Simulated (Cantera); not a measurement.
Feed: 1 mol acetone, 0.013 mol NH3, 2.4 mol N2, equilibrated at 2348 K and 3500 Pa.

Cantera equilibrium calculation (NASA polynomials, part measured and part estimated; ideal gas, pure solids and liquids). Candidate condensed phases: C, C6H6, C7H8, C8H18, H2O; 136 gas species. The feed counts by its element totals alone. The numbers say what is thermodynamically allowed, not how fast it happens.

Base state: H2 0.426, N2 0.356, CO 0.152, H 0.0431, HCN 0.0184, C2H2 (acetylene) 0.00233, HNC 0.00179, CN 8.56e-5 (mole fractions); condensed: C(graphite).

Task: What changes in the equilibrium state with this change: acetone replaced by CH3OH?

Result: 
```
species            before    after
----------------  -------  -------
N2                  0.356    0.435
H2                  0.426    0.346
CO                  0.152    0.181
HCN                0.0184  3.83e-5
H                  0.0431   0.0388
C2H2 (acetylene)  0.00233  8.27e-9
C2H               1.20e-5    <1e-9
C2N2              1.05e-5    <1e-9
C(graphite), mol     1.84        0
```
